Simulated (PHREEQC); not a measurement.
## Metal-bearing waste water

A solution holds 0.00072 mol/kgw Pb(NO3)2, 0.009 mol/kgw MgSO4, 1e-05 mol/kgw HCl and 0.014 mol/kgw NaCl, at 25 °C. Closed to the air; pH follows from the charge balance.

Model: ion-association model, phreeqc.dat, run in PHREEQC.

### Question
Give the saturation index SI = log(IAP/K) of Anglesite (PbSO4), Pb(OH)2 (Pb(OH)2), Halite (NaCl), before anything precipitates. Which could form?

### Answer
Anglesite +1.48; Pb(OH)2 -1.63; Halite -5.45. Supersaturated: Anglesite. (pH 5.16.)
